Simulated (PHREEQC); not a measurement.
Consider water at 25 °C with 20 mmol/kgw NH4HF2, 0.047 mmol/kgw (NH4)2SiF6 and 67 mmol/kgw H3PO4. It is in equilibrium with CO2 at log p = -3.4 (atm). Otherwise closed; pH follows from the charge balance.

The numbers come from PHREEQC with the ion-association model, phreeqc.dat.

```json
[
 {"quantity": "pH", "before": "1.98", "after": "2.09"},
 {"quantity": "ionic strength (mol/kgw)", "before": "0.0323", "after": "0.0295"},
 {"quantity": "H3PO4 (mol/kgw)", "before": "0.0380", "after": "0.0398"},
 {"quantity": "HF (mol/kgw)", "before": "0.0365", "after": "0.0375"},
 {"quantity": "H2PO4- (mol/kgw)", "before": "0.0290", "after": "0.0272"},
 {"quantity": "F- (mol/kgw)", "before": "0.00277", "after": "0.00189"},
 {"quantity": "SI of Quartz (SiO2)", "before": "-7.10", "after": "-4.87"}
]
```

Name the change that produced these shifts.
A. temperature from 25 to 60 °C
B. temperature from 25 to 10 °C
C. H3PO4 from 0.067 to 0.134 mol/kgw
D. H3PO4 replaced by (NH4)2HPO4 at the same molality
E. 0.001 mol/kgw NaBr added

A, temperature from 25 to 60 °C

This is a speciation only: nothing precipitates in the calculation. Constants without temperature data keep their 25 °C values here. SiF6-2 is the database's only silicon fluoride.
